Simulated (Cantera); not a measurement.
What does this Cantera script print?

```python
import numpy as np
import cantera as ct

gas_names = """
    C CN CO CO2 C2 CCN CNC C2N2 C2O C3 C3O2 C4 C4N2 C5 N NCO NO NO2 NO3 N2 N2O O O2 O3
""".split()
cond_names = """
    C(gr)
""".split()


def load(file, names, dense=False):
    # The tables refer to 1 bar. Condensed volumes are neglected.
    table = {s.name: s for s in ct.Species.list_from_file(file)}
    out = []
    for n in names:
        d = dict(table[n].input_data)
        d["thermo"] = dict(d["thermo"], **{"reference-pressure": 1e5})
        if dense:
            d["equation-of-state"] = {"model": "constant-volume", "density": "1e6 g/cm^3"}
        out.append(ct.Species.from_dict(d))
    return out


gas = ct.Solution(thermo="ideal-gas", species=load("nasa_gas.yaml", gas_names))
cond = {s.name: ct.Solution(thermo="fixed-stoichiometry", species=[s], name=s.name)
        for s in load("nasa_condensed.yaml", cond_names, dense=True)}
atoms = {
    'C': {'C': 1},
    'CO2': {'C': 1, 'O': 2},
    'N2': {'N': 2},
}
top_T = {'C(gr)': 4500}  # K; cautious upper limits of use, not melting points


def equilibrate(T, P, feed):
    n = {}
    for name, mol in feed.items():
        for a, k in atoms[name].items():
            n[a] = n.get(a, 0.0) + k * mol
    gas.TPX = T, P, n
    mass = sum(n.values()) * gas.mean_molecular_weight
    gas.equilibrate("TP")
    valid = [c for c in cond.values() if c.min_temp <= T <= top_T.get(c.name, c.max_temp)]
    mix = ct.Mixture([(gas, mass / gas.mean_molecular_weight)] + [(c, 0.0) for c in valid])
    mix.T, mix.P = T, P
    mix.equilibrate("TP", solver="vcs", rtol=1e-11, max_steps=5000)
    return mix


results = []
feed = {'C': 1, 'CO2': 1.8, 'N2': 0.3}  # mol
P = 1900  # Pa
for T in [1023, 1223, 1423, 1623, 1823, 2023, 2223, 2423, 2623, 2823, 3023]:
    mix = equilibrate(T, P, feed)
    results.append((T, P, feed, dict(zip(mix.species_names, mix.species_moles))))

top = {s: max(r[3][s] / sum(r[3][g] for g in gas_names) for r in results) for s in gas_names}
cols = sorted((s for s in top if top[s] > 0.001), key=lambda s: -top[s])[:7]
seen = [c for c in cond_names if any(r[3].get(c, 0) > 1e-12 for r in results)]
print("log10 of partial pressures in bar; condensed amounts in mol")
print(f"{'T/K':>10s}" + "".join(f"{s[:9]:>10s}" for s in cols + seen))
for T, P, feed, n in results:
    ng = sum(n[g] for g in gas_names)
    print(f"{T:10.4g}" + "".join(f"{np.log10(max(n[s] / ng * P / 1e5, 1e-99)):10.3f}" for s in cols)
          + "".join(f"{n.get(c, 0):10.4g}" for c in seen))
```

Output:

```
log10 of partial pressures in bar; condensed amounts in mol
       T/K        CO       CO2         O        N2        O2        NO
      1023    -1.912    -2.310   -19.788    -2.735   -20.563   -15.656
      1223    -1.912    -2.310   -15.319    -2.735   -15.851   -12.537
      1423    -1.912    -2.310   -12.108    -2.735   -12.474   -10.299
      1623    -1.912    -2.310    -9.690    -2.735    -9.938    -8.617
      1823    -1.912    -2.310    -7.804    -2.735    -7.965    -7.307
      2023    -1.912    -2.310    -6.293    -2.736    -6.389    -6.260
      2223    -1.911    -2.312    -5.059    -2.736    -5.107    -5.407
      2423    -1.906    -2.338    -4.057    -2.742    -4.096    -4.728
      2623    -1.889    -2.459    -3.322    -2.762    -3.469    -4.274
      2823    -1.869    -2.728    -2.862    -2.794    -3.272    -4.063
      3023    -1.862    -3.114    -2.607    -2.822    -3.390    -4.024
```

Equilibrium computed with Cantera from the NASA thermochemical tables; the gas is ideal and each condensed phase is pure.
